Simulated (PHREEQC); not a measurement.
Ca(OH)2 is added in steps, without added water, to 1 kg of water holding 110 mmol/kgw MnSO4 and 47 mmol/kgw H3AsO4, at 25 °C. The system is closed to oxygen. No CO2 enters from the air. The run lets Gypsum, Portlandite, Pyrochroite, Ca3(AsO4)2:4w, Mn3(AsO4)2:8H2O precipitate or redissolve, and no other solid.

Base run: PHREEQC, ion-association model, wateq4f.dat. Each further column changes one thing. The table gives Gypsum (mol).

```csv
Ca(OH)2 added (mol),base,all activity coefficients set to 1,Debye-Hückel limiting law,metal-ligand complexes left out,Davies equation for every ion
0,0,0,0,0,0
0.01583,0.00429,0.00869,0,0.0109,0.00473
0.03958,0.0277,0.0323,0,0.0343,0.0279
0.05542,0.0435,0.0482,0,0.0499,0.0435
0.07917,0.0669,0.0718,0,0.0730,0.0667
0.095,0.0816,0.0868,0.0268,0.0875,0.0813
0.1108,0.0945,0.0997,0.00768,0.0997,0.0941
0.1346,0.0945,0.0997,0,0.0996,0.0941
0.1504,0.0945,0.0997,0.00941,0.0996,0.0941
0.1742,0.0945,0.0997,0.0865,0.0996,0.0941
0.19,0.0966,0.102,0.0849,0.102,0.0962
```

The database has no arsenate complexes of Ca, Mn.
